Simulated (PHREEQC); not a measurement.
NaOH is added in steps, without added water, to 1 kg of water holding 0.0044 mol/kgw NiSO4, 0.00015 mol/kgw H3AsO4 and 0.00096 mol/kgw NaHCO3, at 20 °C. O2 is buffered at 0.21 atm. The system is closed to CO2. Only these solids could form: Ni(OH)2, NiCO3, Ni4(OH)6SO4, Ni3(AsO4)2:8H2O, Mirabilite, Morenosite, Nahcolite, Natron.

Base run: PHREEQC, ion-association model, wateq4f.dat. Each further column changes one thing. The table gives HAsO4-2 (mol/kgw).

```
NaOH added (mol)      base  Debye-Hückel limiting law  all activity coefficients set to 1  Davies equation for every ion  metal-ligand complexes left out
----------------  --------  -------------------------  ----------------------------------  -----------------------------  -------------------------------
0                  1.88e-5                    2.02e-5                             1.24e-5                        1.87e-5                          3.67e-5
0.0011             4.09e-5                    4.37e-5                             2.82e-5                        4.09e-5                          3.84e-5
0.002475           4.41e-5                    4.69e-5                             3.10e-5                        4.40e-5                          4.10e-5
0.003575           4.73e-5                    5.02e-5                             3.38e-5                        4.73e-5                          4.37e-5
0.00495            5.29e-5                    5.57e-5                                 ___                        5.28e-5                          4.82e-5
0.00605            5.93e-5                    6.22e-5                             4.46e-5                        5.93e-5                          5.35e-5
0.007425           7.35e-5                    7.63e-5                             5.82e-5                        7.34e-5                          6.50e-5
0.008525          0.000102                   0.000104                                 ___                       0.000102                          8.83e-5
0.0099            0.000137                   0.000137                            0.000141                       0.000137                         0.000137
0.011             0.000101                    9.83e-5                                 ___                       0.000101                         0.000101
```

Task: What belongs in the gaps?

Result: 
- 0.00495, all activity coefficients set to 1: 3.87e-5
- 0.008525, all activity coefficients set to 1: 8.95e-5
- 0.011, all activity coefficients set to 1: 0.000116

The database has no arsenate complexes of Ni. The database's nickel carbonate constants are estimates that later reviews lower a good deal. The database's Ni(OH)2 is the aged solid; a fresh precipitate is more soluble.
